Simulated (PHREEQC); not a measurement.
PHREEQC input (ion-association model, phreeqc.dat):

```
SOLUTION 1
  temp 25
  units mol/kgw
  pH 7 charge
  F 0.8472
  N(-3) 0.42
  Si 8.4e-06
  P 0.086
END
```

Output (species under 1e-08 mol/kgw left out):

```
Initial solution 1.

-----------------------------Solution composition------------------------------

	Elements           Molality       Moles

	F                 8.472e-01   8.472e-01
	N(-3)             4.200e-01   4.200e-01
	P                 8.600e-02   8.600e-02
	Si                8.400e-06   8.400e-06

----------------------------Description of solution----------------------------

                                       pH  =   2.668      Charge balance
                                       pe  =   4.000
    Specific Conductance (µS/cm,  25°C)  = 31567
                        Density (g/cm³)  =   1.01050
                               Volume (L)  =   1.02180
                        Activity of water  =   0.980
                 Ionic strength (mol/kgw)  =   4.228e-01
                       Mass of water (kg)  =   1.000e+00
                 Total alkalinity (eq/kg)  =  -5.132e-01
                       Temperature (°C)  =  25.00
                  Electrical balance (eq)  =   3.117e-15
 Percent error, 100*(Cat-|An|)/(Cat+|An|)  =   0.00
                               Iterations  =  10
                                  Total H  = 1.133776e+02
                                  Total O  = 5.585022e+01

----------------------------Distribution of species----------------------------

                                               Log       Log       Log    mole V
   Species          Molality    Activity  Molality  Activity     Gamma  cm³/mol

   H+              2.788e-03   2.147e-03    -2.555    -2.668    -0.113      0.00
   H2O             5.551e+01   9.801e-01     1.744    -0.009     0.000     18.07
F             8.472e-01
   HF              3.080e-01   3.395e-01    -0.511    -0.469     0.042     12.50
   HF2-            1.880e-01   1.373e-01    -0.726    -0.862    -0.136     22.64
   F-              1.632e-01   1.054e-01    -0.787    -0.977    -0.190     -0.73
   SiF6-2          8.400e-06   1.918e-06    -5.076    -5.717    -0.641     44.91
N(-3)         4.200e-01
   NH4+            4.200e-01   2.553e-01    -0.377    -0.593    -0.216     18.36
   NH3             6.147e-08   6.776e-08    -7.211    -7.169     0.042     24.42
P             8.600e-02
   H2PO4-          7.159e-02   5.022e-02    -1.145    -1.299    -0.154     34.27
   H3PO4           1.440e-02   1.588e-02    -1.842    -1.799     0.042     47.41
   HPO4-2          6.360e-06   1.452e-06    -5.197    -5.838    -0.641      9.04
Si            8.400e-06
   SiF6-2          8.400e-06   1.918e-06    -5.076    -5.717    -0.641     44.91

------------------------------Saturation indices-------------------------------

  Phase               SI** log IAP   log K(298 K,   1 atm)

  Chalcedony      -15.83    -19.38   -3.55  SiO2
  H2(g)           -13.39    -16.49   -3.10  H2
  H2O(g)           -1.51     -0.01    1.50  H2O
  NH3(g)           -8.97     -7.17    1.80  NH3
  O2(g)           -56.53    -59.42   -2.89  O2
  Quartz          -15.40    -19.38   -3.98  SiO2
  SiO2(a)         -16.67    -19.38   -2.71  SiO2

**For a gas, SI = log10(fugacity). Fugacity = pressure * phi / 1 atm.
  For ideal gases, phi = 1.
```

No solid was allowed to form. SiF6-2 is the database's only silicon fluoride. Rows of some solids may be left out of the saturation table. The pe isn't typed and stays at its default of 4, so the indices of metals, sulfur and redox gases mean little. The printed conductance leaves out ions that have no diffusion coefficient in the database.
